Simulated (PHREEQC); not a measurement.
0.036 g of hydrous ferric oxide (600 m²/g; 0.2 weak and 0.005 strong sites per Fe, Dzombak-Morel constants, diffuse double layer) in 1 kg of water with 0.005 mol/kgw of an inert sodium salt, at 25 °C; the pH is set by adding NaOH or the inert anion's acid. O2 is buffered at 0.21 atm. CO2 from the air is kept out. Precipitation was switched off in this run.

Base run: PHREEQC, ion-association model, wateq4f.dat. Each further column changes one thing. The table gives surface charge σ (C/m²).

| pH | base | background salt from 0.005 to 0.0005 mol/kgw | oxide from 0.036 to 0.18 g/kgw | 1.4e-05 mol/kgw CdCl2 added |
|---|---|---|---|---|
| 4 | 0.182 | 0.097 | 0.183 | 0.183 |
| 5 | 0.090 | 0.038 | 0.090 | 0.090 |
| 6 | 0.038 | 0.014 | 0.038 | 0.038 |
| 7 | 0.013 | ___ | 0.013 | 0.014 |
| 8 | 0.001 | 0.000 | 0.001 | ___ |
| 9 | -0.009 | -0.003 | -0.009 | ___ |
| 10 | -0.030 | ___ | -0.030 | -0.021 |

Question: Fill in the missing entries.

Answer: 
- 7, background salt from 0.005 to 0.0005 mol/kgw: 0.004
- 8, 1.4e-05 mol/kgw CdCl2 added: 0.003
- 9, 1.4e-05 mol/kgw CdCl2 added: -0.005
- 10, background salt from 0.005 to 0.0005 mol/kgw: -0.012
